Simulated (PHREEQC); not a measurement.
PHREEQC input (ion-association model, wateq4f.dat):

```
SOLUTION_MASTER_SPECIES
  An  An-  0  An  62.0  # stands for a non-complexing anion
SOLUTION_SPECIES
  An- = An-
    -log_k 0
    -gamma 3.0 0
PHASES
  Fix_H+
    H+ = H+
    -log_k 0
SOLUTION 1
  temp 25
  units mmol/kgw
  pH 7 charge
  Cl 0.0154
  Cd 0.0077
  Na 50
  An 50
END
SELECTED_OUTPUT 1
  -reset false
  -pH true
  -pe true
  -ionic_strength true
  -water true
  -totals Cd Cl Na
  -molalities Hfo_wOH Hfo_wOH2+ Hfo_wO- Hfo_sOH Hfo_sOH2+ Hfo_sO- Hfo_sOCd+ Hfo_wOCd+
  -saturation_indices Cd(OH)2 CdOHCl Halite
USER_PUNCH 1
  -headings sigma psi
  10 PUNCH EDL("sigma", "Hfo"), EDL("psi", "Hfo")
PRINT
  -reset false
USE solution 1
SURFACE 1
  Hfo_wOH 0.000202247 600 0.09
  Hfo_sOH 5.05618e-06
EQUILIBRIUM_PHASES 1
  Fix_H+ -4 HAn 10
    -force_equality true
  O2(g) -0.68 10
END
# ... the last block is repeated for the other 16 points of pH, with NaOH or the acid as the point needs
```

Selected output (columns that matter, 14 of 17 rows; pH added in front):

```
pH	mu	Cd	Na	m_Hfo_wOH	m_Hfo_wOH2+	m_Hfo_wO-	m_Hfo_sOH	m_Hfo_sOH2+	m_Hfo_sO-	si_Cd(OH)2	si_CdOHCl	si_Halite	sigma	psi
4	0.050223	7.6998e-06	0.05	4.1333e-05	0.00016067	2.4359e-07	1.0333e-06	4.0166e-06	6.0896e-09	-11.108	-9.8801	-7.8703	0.29384	0.15974
4.38	0.050142	7.6989e-06	0.05	6.3171e-05	0.00013842	6.6046e-07	1.5789e-06	3.4597e-06	1.6508e-08	-10.348	-9.4999	-7.8702	0.25231	0.15199
4.75	0.050102	7.6951e-06	0.05	8.5211e-05	0.0001156	1.439e-06	2.1282e-06	2.8872e-06	3.5939e-08	-9.608	-9.1299	-7.8702	0.20909	0.14242
5.5	0.050063	7.6017e-06	0.05	0.00012229	7.5415e-05	4.5426e-06	2.9988e-06	1.8494e-06	1.1139e-07	-8.1132	-8.3851	-7.8701	0.12993	0.11831
5.88	0.050051	7.293e-06	0.05	0.00013513	6.0159e-05	6.9533e-06	3.1112e-06	1.3851e-06	1.601e-07	-7.3712	-8.0231	-7.8701	0.09799	0.1042
6.25	0.05004	6.4069e-06	0.05	0.00014398	4.843e-05	9.8063e-06	2.6994e-06	9.0797e-07	1.8385e-07	-6.6875	-7.7093	-7.8701	0.072622	0.089515
6.62	0.05003	4.9106e-06	0.05	0.00014979	3.927e-05	1.3089e-05	1.7508e-06	4.59e-07	1.5299e-07	-6.063	-7.4548	-7.87	0.052314	0.074029
7.38	0.050013	2.1164e-06	0.05	0.00015415	2.6986e-05	2.0172e-05	3.1692e-07	5.5482e-08	4.1472e-08	-4.9089	-7.0607	-7.8699	0.022179	0.039445
7.75	0.050014	9.25e-07	0.050008	0.00015377	2.3056e-05	2.3494e-05	1.6107e-07	2.4151e-08	2.461e-08	-4.529	-7.0507	-7.8698	0.011323	0.021538
8.12	0.050017	2.5601e-07	0.050016	0.00015294	2.0096e-05	2.6665e-05	1.2252e-07	1.6099e-08	2.1361e-08	-4.3484	-7.2401	-7.8698	0.0015541	0.0030416
8.5	0.050022	5.4974e-08	0.050024	0.0001519	1.7628e-05	2.9985e-05	1.1349e-07	1.3171e-08	2.2403e-08	-4.2603	-7.532	-7.8697	-0.0084359	-0.016247
9.25	0.050046	2.5904e-09	0.050055	0.0001478	1.2921e-05	3.8734e-05	1.0852e-07	9.4864e-09	2.8439e-08	-4.1175	-8.1393	-7.8695	-0.032406	-0.053335
9.62	0.05008	6.5699e-10	0.050094	0.00014375	1.0461e-05	4.525e-05	1.0547e-07	7.6757e-09	3.3201e-08	-4.0255	-8.4173	-7.8692	-0.048452	-0.070513
10	0.050158	2.0377e-10	0.050177	0.00013721	7.9406e-06	5.4311e-05	1.0066e-07	5.8254e-09	3.9844e-08	-3.9057	-8.6776	-7.8685	-0.069162	-0.087106
```
